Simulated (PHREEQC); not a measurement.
Part of a PHREEQC output (ion-association model, wateq4f.dat) (species under 1e-09 mol/kgw left out):

```
Initial solution 1.

-----------------------------Solution composition------------------------------

	Elements           Molality       Moles

	Cs                4.900e-05   4.900e-05
	F                 8.949e-03   8.949e-03
	N(5)              2.600e-02   2.600e-02
	P                 2.500e-02   2.500e-02
	Zn                1.300e-02   1.300e-02

----------------------------Description of solution----------------------------

                                       pH  =   1.983      Charge balance
                                       pe  =   4.000
                        Activity of water  =   0.999
                 Ionic strength (mol/kgw)  =   5.111e-02
                       Mass of water (kg)  =   1.000e+00
                 Total alkalinity (eq/kg)  =  -3.390e-02
                       Temperature (°C)  =  20.00
                  Electrical balance (eq)  =  -1.130e-15
 Percent error, 100*(Cat-|An|)/(Cat+|An|)  =  -0.00
                               Iterations  =   9
                                  Total H  = 1.110963e+02
                                  Total O  = 5.568422e+01

----------------------------Distribution of species----------------------------

                                               Log       Log       Log    mole V
   Species          Molality    Activity  Molality  Activity     Gamma  cm³/mol

   H+              1.218e-02   1.040e-02    -1.914    -1.983    -0.069      0.00
   H2O             5.551e+01   9.986e-01     1.744    -0.001     0.000     18.05
Cs            4.900e-05
   Cs+             4.900e-05   4.024e-05    -4.310    -4.395    -0.086     (0)
F             8.949e-03
   HF              7.790e-03   7.882e-03    -2.108    -2.103     0.005     (0)
   F-              6.811e-04   5.526e-04    -3.167    -3.258    -0.091     (0)
   H2F2            1.912e-04   1.935e-04    -3.718    -3.713     0.005     (0)
   ZnF+            5.567e-05   4.572e-05    -4.254    -4.340    -0.086     (0)
   HF2-            1.975e-05   1.603e-05    -4.704    -4.795    -0.091     (0)
N(5)          2.600e-02
   NO3-            2.600e-02   2.096e-02    -1.585    -1.679    -0.094     (0)
P             2.500e-02
   H3PO4           1.353e-02   1.369e-02    -1.869    -1.864     0.005     (0)
   H2PO4-          1.147e-02   9.503e-03    -1.940    -2.022    -0.082     (0)
   HPO4-2          1.189e-07   5.515e-08    -6.925    -7.258    -0.334     (0)
Zn            1.300e-02
   Zn+2            1.294e-02   6.244e-03    -1.888    -2.205    -0.317     (0)
   ZnF+            5.567e-05   4.572e-05    -4.254    -4.340    -0.086     (0)

------------------------------Saturation indices-------------------------------

  Phase               SI** log IAP   log K(293 K,   1 atm)

  H2(g)           -11.97    -15.09   -3.13  H2
  H2O(g)           -1.64     -0.00    1.64  H2O
  O2(g)           -60.98    -63.83   -2.85  O2
  Zincite(c)       -9.65      1.76   11.41  ZnO
  Zn(NO3)2:6H2O    -8.94     -5.57    3.37  Zn(NO3)2:6H2O
  Zn(OH)2-a       -10.69      1.76   12.45  Zn(OH)2
  Zn(OH)2-b        -9.99      1.76   11.75  Zn(OH)2
  Zn(OH)2-c       -10.44      1.76   12.20  Zn(OH)2
  Zn(OH)2-e        -9.74      1.76   11.50  Zn(OH)2
  Zn(OH)2-g        -9.95      1.76   11.71  Zn(OH)2
  Zn3(PO4)2:4w     -9.91    -41.95  -32.04  Zn3(PO4)2:4H2O
  ZnF2             -7.36     -8.72   -1.36  ZnF2
  ZnMetal         -36.42    -10.20   26.22  Zn
  ZnO(a)           -9.55      1.76   11.31  ZnO

**For a gas, SI = log10(fugacity). Fugacity = pressure * phi / 1 atm.
  For ideal gases, phi = 1.
```

What share of the P does its main species hold, and what mean charge does dissolved P carry?

H3PO4 holds 54 % of the P; over all its species the charge per P is -0.46.

Precipitation was switched off in this run. H3PO4, which wateq4f.dat lacks, is added to it with the constant of phreeqc.dat. The database has no phosphate complexes of Zn. Rows of some solids may be left out of the saturation table. The pe isn't typed and stays at its default of 4, so the indices of metals, sulfur and redox gases mean little.
